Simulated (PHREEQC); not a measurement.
Solution (25 °C): 0.00098 mol/kgw MgCl2, 4.86e-05 mol/kgw NaHCO3 and 0.0015 mol/kgw KCl. Closed to the air; pH follows from the charge balance.

The numbers come from PHREEQC with the ion-association model, wateq4f.dat.

Q: Give the saturation index SI = log(IAP/K) of Magnesite (MgCO3), Brucite (Mg(OH)2), before anything precipitates. Which could form?

A: Magnesite -1.92; Brucite -4.23. All of them are undersaturated. (pH 7.87.)

A positive SI says that a solid can form, not how fast.
